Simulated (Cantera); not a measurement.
Input: 1 mol SiC, 0.093 mol CO2, 380 mol N2, held at 10.0 Torr.

Equilibrium computed with Cantera from the NASA thermochemical tables; the gas is ideal and each condensed phase is pure. Candidate condensed phases: C, Si, SiC, SiO2, Si2N2O, Si3N4; 34 gas species. The numbers say what is thermodynamically allowed, not how fast it happens. All values below are at 1923 K.

Base state: N2 0.999, CO 0.000454, Si 0.000164, SiO 3.51e-5 (mole fractions); condensed: SiC(s).

Q: What changes in the equilibrium state with this change: CO2 from 0.093 to 0.43 mol?

A: 
```csv
species,before,after
N2,0.999,0.997
CO,0.000454,0.00184
SiO,3.51e-5,0.000413
Si,0.000164,0.000279
SiN,5.96e-6,1.02e-5
"SiC(s), mol",0.918,0.725
```
The tables' values for SiN are old estimates; treat these amounts as uncertain.
